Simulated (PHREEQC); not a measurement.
Part of a PHREEQC output (ion-association model, wateq4f.dat) (species under 1e-09 mol/kgw left out):

```
Initial solution 1.

-----------------------------Solution composition------------------------------

	Elements           Molality       Moles

	Br                1.500e-04   1.500e-04
	K                 1.500e-04   1.500e-04
	N(5)              4.800e-03   4.800e-03
	Pb                2.400e-03   2.400e-03

----------------------------Description of solution----------------------------

                                       pH  =   5.237      Charge balance
                                       pe  =   4.000
                        Activity of water  =   1.000
                 Ionic strength (mol/kgw)  =   7.099e-03
                       Mass of water (kg)  =   1.000e+00
                 Total alkalinity (eq/kg)  =   2.664e-14
                       Temperature (°C)  =  25.00
                  Electrical balance (eq)  =   3.166e-13
 Percent error, 100*(Cat-|An|)/(Cat+|An|)  =   0.00
                               Iterations  =   7
                                  Total H  = 1.110124e+02
                                  Total O  = 5.552062e+01

----------------------------Distribution of species----------------------------

                                               Log       Log       Log    mole V
   Species          Molality    Activity  Molality  Activity     Gamma  cm³/mol

   H+              6.276e-06   5.798e-06    -5.202    -5.237    -0.034      0.00
   OH-             1.889e-09   1.726e-09    -8.724    -8.763    -0.039     (0)
   H2O             5.551e+01   9.999e-01     1.744    -0.000     0.000     18.07
Br            1.500e-04
   Br-             1.371e-04   1.255e-04    -3.863    -3.901    -0.039     (0)
   PbBr+           1.286e-05   1.176e-05    -4.891    -4.929    -0.039     (0)
K             1.500e-04
   K+              1.500e-04   1.371e-04    -3.824    -3.863    -0.039     (0)
N(5)          4.800e-03
   NO3-            4.690e-03   4.280e-03    -2.329    -2.369    -0.040     (0)
   PbNO3+          1.101e-04   1.008e-04    -3.958    -3.997    -0.039     (0)
Pb            2.400e-03
   Pb+2            2.270e-03   1.592e-03    -2.644    -2.798    -0.154     (0)
   PbNO3+          1.101e-04   1.008e-04    -3.958    -3.997    -0.039     (0)
   PbBr+           1.286e-05   1.176e-05    -4.891    -4.929    -0.039     (0)
   PbOH+           5.849e-06   5.353e-06    -5.233    -5.271    -0.039     (0)
   Pb2OH+3         4.240e-07   1.908e-07    -6.373    -6.720    -0.347     (0)

------------------------------Saturation indices-------------------------------

  Phase               SI** log IAP   log K(298 K,   1 atm)

  H2(g)           -18.47    -21.62   -3.15  H2
  H2O(g)           -1.51     -0.00    1.51  H2O
  Litharge         -5.04      7.68   12.72  PbO
  Massicot         -5.23      7.68   12.91  PbO
  Minium          -32.19     41.50   73.69  Pb3O4
  O2(g)           -46.24    -49.13   -2.89  O2
  Pb(OH)2          -0.47      7.68    8.15  Pb(OH)2
  Pb2O(OH)2       -10.85     15.35   26.20  PbO:Pb(OH)2
  Pb2O3           -27.22     33.82   61.04  Pb2O3
  PbMetal         -15.07    -10.80    4.27  Pb
  PbO:0.3H2O       -5.30      7.68   12.98  PbO:0.33H2O
  Plattnerite     -23.15     26.15   49.30  PbO2

**For a gas, SI = log10(fugacity). Fugacity = pressure * phi / 1 atm.
  For ideal gases, phi = 1.
```

Task: What share of the Pb does its main species hold, and what mean charge does dissolved Pb carry?

Result: Pb+2 holds 95 % of the Pb; over all its species the charge per Pb is 1.95.

No solid was allowed to form. Rows of some solids may be left out of the saturation table. The pe isn't typed and stays at its default of 4, so the indices of metals, sulfur and redox gases mean little.
